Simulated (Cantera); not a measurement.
An isothermal, constant-pressure homogeneous reactor starts with CH4 : CO2 = 1 : 2.6 (molar parts), at 1448 K and 270000 Pa.

Computed with Cantera and GRI-Mech 3.0 (53 species, 325 reactions).

x: mole fraction; the columns are a selection and need not sum to one.

```csv
t (s),x CH4,x CO2,x HO2,x H2O2,x CH2CO,x H2O
0.000600,0.278,0.722,<1e-12,<1e-12,1.03e-12,1.79e-6
0.00112,0.278,0.722,<1e-12,<1e-12,4.21e-12,3.55e-6
0.00209,0.277,0.722,<1e-12,<1e-12,1.77e-11,?
0.00390,0.277,0.722,<1e-12,<1e-12,8.01e-11,1.62e-5
0.00728,0.276,0.722,<1e-12,<1e-12,4.05e-10,4.12e-5
0.0136,0.274,0.721,<1e-12,<1e-12,2.25e-9,0.000124
0.0254,0.270,0.720,<1e-12,<1e-12,1.31e-8,0.000419
0.0473,0.263,0.715,<1e-12,<1e-12,7.63e-8,0.00145
0.0883,0.250,0.705,<1e-12,<1e-12,3.70e-7,0.00470
0.165,0.231,0.684,<1e-12,<1e-12,1.33e-6,0.0138
0.308,0.201,0.645,<1e-12,<1e-12,3.93e-6,0.0357
0.574,0.159,0.577,<1e-12,<1e-12,1.06e-5,0.0787
1.07,?,?,<1e-12,<1e-12,?,?
2.00,0.0605,0.390,<1e-12,<1e-12,4.19e-5,0.191
```

**Question.** Complete the blanks.

**Answer.** 
- 0.00209, x H2O: 7.30e-6
- 1.07, x CH4: 0.108
- 1.07, x CO2: 0.482
- 1.07, x CH2CO: 2.54e-5
- 1.07, x H2O: 0.140
